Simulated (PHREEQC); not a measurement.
PHREEQC input (ion-association model, wateq4f.dat):

```
SOLUTION 1
  temp 25
  units mmol/kgw
  pH 7 charge
  C(4) 0.14
  Na 0.14
  Cl 3
  Cd 1.5
END
```

Output:

```
Initial solution 1.

-----------------------------Solution composition------------------------------

	Elements           Molality       Moles

	C(4)              1.400e-04   1.400e-04
	Cd                1.500e-03   1.500e-03
	Cl                3.000e-03   3.000e-03
	Na                1.400e-04   1.400e-04

----------------------------Description of solution----------------------------

                                       pH  =   7.564      Charge balance
                                       pe  =   4.000
                        Activity of water  =   1.000
                 Ionic strength (mol/kgw)  =   4.116e-03
                       Mass of water (kg)  =   1.000e+00
                 Total alkalinity (eq/kg)  =   1.400e-04
                       Total CO2 (mol/kg)  =   1.400e-04
                       Temperature (°C)  =  25.00
                  Electrical balance (eq)  =   5.514e-17
 Percent error, 100*(Cat-|An|)/(Cat+|An|)  =   0.00
                               Iterations  =   8
                                  Total H  = 1.110126e+02
                                  Total O  = 5.550664e+01

----------------------------Distribution of species----------------------------

                                               Log       Log       Log    mole V
   Species          Molality    Activity  Molality  Activity     Gamma  cm³/mol

   OH-             3.931e-07   3.664e-07    -6.406    -6.436    -0.030     (0)
   H+              2.910e-08   2.732e-08    -7.536    -7.564    -0.028      0.00
   H2O             5.551e+01   9.999e-01     1.744    -0.000     0.000     18.07
C(4)          1.400e-04
   HCO3-           1.284e-04   1.200e-04    -3.892    -3.921    -0.029     (0)
   CO2             7.363e-06   7.370e-06    -5.133    -5.133     0.000     (0)
   CdHCO3+         3.823e-06   3.567e-06    -5.418    -5.448    -0.030     (0)
   CO3-2           2.700e-07   2.060e-07    -6.569    -6.686    -0.118     (0)
   CdCO3           1.537e-07   1.538e-07    -6.813    -6.813     0.000     (0)
   NaHCO3          8.809e-09   8.818e-09    -8.055    -8.055     0.000     (0)
   NaCO3-          5.363e-10   5.012e-10    -9.271    -9.300    -0.029     (0)
   Cd(CO3)2-2      1.322e-10   1.002e-10    -9.879    -9.999    -0.120     (0)
Cd            1.500e-03
   Cd+2            1.241e-03   9.401e-04    -2.906    -3.027    -0.120     (0)
   CdCl+           2.463e-04   2.298e-04    -3.609    -3.639    -0.030     (0)
   CdHCO3+         3.823e-06   3.567e-06    -5.418    -5.448    -0.030     (0)
   CdOHCl          3.471e-06   3.474e-06    -5.460    -5.459     0.000     (0)
   CdOH+           3.068e-06   2.862e-06    -5.513    -5.543    -0.030     (0)
   CdCl2           2.450e-06   2.452e-06    -5.611    -5.610     0.000     (0)
   CdCO3           1.537e-07   1.538e-07    -6.813    -6.813     0.000     (0)
   Cd2OH+3         2.460e-08   1.318e-08    -7.609    -7.880    -0.271     (0)
   Cd(OH)2         5.621e-09   5.626e-09    -8.250    -8.250     0.000     (0)
   CdCl3-          4.245e-09   3.960e-09    -8.372    -8.402    -0.030     (0)
   Cd(CO3)2-2      1.322e-10   1.002e-10    -9.879    -9.999    -0.120     (0)
   Cd(OH)3-        2.477e-14   2.311e-14   -13.606   -13.636    -0.030     (0)
   Cd(OH)4-2       9.948e-21   7.538e-21   -20.002   -20.123    -0.120     (0)
Cl            3.000e-03
   Cl-             2.745e-03   2.560e-03    -2.561    -2.592    -0.030     (0)
   CdCl+           2.463e-04   2.298e-04    -3.609    -3.639    -0.030     (0)
   CdOHCl          3.471e-06   3.474e-06    -5.460    -5.459     0.000     (0)
   CdCl2           2.450e-06   2.452e-06    -5.611    -5.610     0.000     (0)
   CdCl3-          4.245e-09   3.960e-09    -8.372    -8.402    -0.030     (0)
H(0)          1.056e-26
   H2              5.278e-27   5.283e-27   -26.278   -26.277     0.000     (0)
Na            1.400e-04
   Na+             1.400e-04   1.307e-04    -3.854    -3.884    -0.030     (0)
   NaHCO3          8.809e-09   8.818e-09    -8.055    -8.055     0.000     (0)
   NaCO3-          5.363e-10   5.012e-10    -9.271    -9.300    -0.029     (0)
O(0)          2.984e-40
   O2              1.492e-40   1.493e-40   -39.826   -39.826     0.000     (0)

------------------------------Saturation indices-------------------------------

  Phase               SI** log IAP   log K(298 K,   1 atm)

  Cd(gamma)       -24.62    -11.03   13.59  Cd
  Cd(OH)2          -1.55     12.10   13.65  Cd(OH)2
  Cd(OH)2(a)       -1.63     12.10   13.73  Cd(OH)2
  CdCl2            -7.53     -8.21   -0.68  CdCl2
  CdCl2:2.5H2O     -6.27     -8.21   -1.94  CdCl2:2.5H2O
  CdCl2:H2O        -6.50     -8.21   -1.71  CdCl2:H2O
  CdMetal         -24.52    -11.03   13.49  Cd
  CdOHCl           -1.58      1.94    3.52  CdOHCl
  CO2(g)           -3.66     -5.13   -1.47  CO2
  H2(g)           -23.13    -26.28   -3.15  H2
  H2O(g)           -1.51     -0.00    1.51  H2O
  Halite           -8.06     -6.48    1.58  NaCl
  Monteponite      -1.67     12.10   13.77  CdO
  Nahcolite        -7.26     -7.80   -0.55  NaHCO3
  Natron          -13.14    -14.45   -1.31  Na2CO3:10H2O
  O2(g)           -36.93    -39.83   -2.89  O2
  Otavite           2.39     -9.71  -12.10  CdCO3
  Thermonatrite   -14.58    -14.45    0.12  Na2CO3:H2O
  Trona           -21.46    -22.26   -0.80  NaHCO3:Na2CO3:2H2O

**For a gas, SI = log10(fugacity). Fugacity = pressure * phi / 1 atm.
  For ideal gases, phi = 1.
```

No solid was allowed to form. The solution is supersaturated, for example in Otavite, so a real one may precipitate; this is no full list. Rows of some solids may be left out of the saturation table. The pe isn't typed and stays at its default of 4, so the indices of metals, sulfur and redox gases mean little.
